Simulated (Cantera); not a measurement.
What does this Cantera script print?

```python
import numpy as np
import cantera as ct

gas = ct.Solution("gri30.yaml")
gas.TPX = 425, 500000, {'CH4': 1, 'O2': 2.13, 'N2': 8, 'CO2': 0.03}
inlet = ct.Reservoir(gas, clone=True)
gas.equilibrate("HP")  # start burning
reactor = ct.IdealGasConstPressureReactor(gas, energy="on", clone=False)
exhaust = ct.Reservoir(gas, clone=True)
tau = [0.37, 0.12, 0.042, 0.014, 0.0047, 0.0016, 0.00054, 0.00018, 6.1e-05, 2e-05, 6.9e-06][0]
for a, b in ((inlet, reactor), (reactor, exhaust)):
    ct.MassFlowController(a, b, mdot=lambda t: reactor.mass / tau)
net = ct.ReactorNet([reactor])
show = ['CH4', 'O2', 'N2O', 'C2H4', 'CH2CO', 'H2O2', 'HO2']

rows = []
print(f"{'tau/s':>10s}{'T/K':>9s}" + "".join(f"{s:>11s}" for s in show))
for tau in [0.37, 0.12, 0.042, 0.014, 0.0047, 0.0016, 0.00054, 0.00018, 6.1e-05, 2e-05, 6.9e-06]:
    net.initial_time = 0.0
    net.advance(30 * tau)
    before = gas.X
    net.advance(40 * tau)
    drift = np.max(np.abs(gas.X - before) / (gas.X + 1e-9))
    rows.append([gas.T, *gas[show].X, drift])
    print(f"{tau:10.3e}{gas.T:9.1f}" + "".join(f"{x:11.3e}" for x in gas[show].X))
```

Result:

```
     tau/s      T/K        CH4         O2        N2O       C2H4      CH2CO       H2O2        HO2
 3.700e-01   2269.3  3.040e-07  1.184e-02  3.994e-07  2.403e-12  7.512e-11  1.758e-07  1.708e-06
 1.200e-01   2269.8  9.131e-07  1.218e-02  4.116e-07  2.157e-11  2.355e-10  1.802e-07  1.772e-06
 4.200e-02   2269.1  2.489e-06  1.265e-02  4.274e-07  1.578e-10  7.123e-10  1.877e-07  1.886e-06
 1.400e-02   2264.2  6.805e-06  1.328e-02  4.542e-07  1.128e-09  2.474e-09  2.026e-07  2.124e-06
 4.700e-03   2250.6  1.711e-05  1.422e-02  5.046e-07  6.379e-09  9.247e-09  2.343e-07  2.682e-06
 1.600e-03   2223.7  3.912e-05  1.577e-02  5.667e-07  2.681e-08  3.339e-08  2.982e-07  3.991e-06
 5.400e-04   2179.4  8.691e-05  1.822e-02  5.967e-07  9.363e-08  1.109e-07  4.120e-07  6.922e-06
 1.800e-04   2114.0  2.020e-04  2.189e-02  5.716e-07  3.232e-07  3.542e-07  5.938e-07  1.315e-05
 6.100e-05   2023.2  5.341e-04  2.764e-02  5.056e-07  1.407e-06  1.307e-06  8.723e-07  2.633e-05
 2.000e-05    425.0  8.961e-02  1.909e-01  2.126e-21  4.321e-18  7.558e-19  1.112e-19  6.213e-19
 6.900e-06    425.0  8.961e-02  1.909e-01  1.189e-24  2.417e-21  4.228e-22  6.219e-23  3.476e-22
```

Cantera simulation using GRI-Mech 3.0 (53 species, 325 reactions); the numbers are that mechanism's predictions, not measurements.
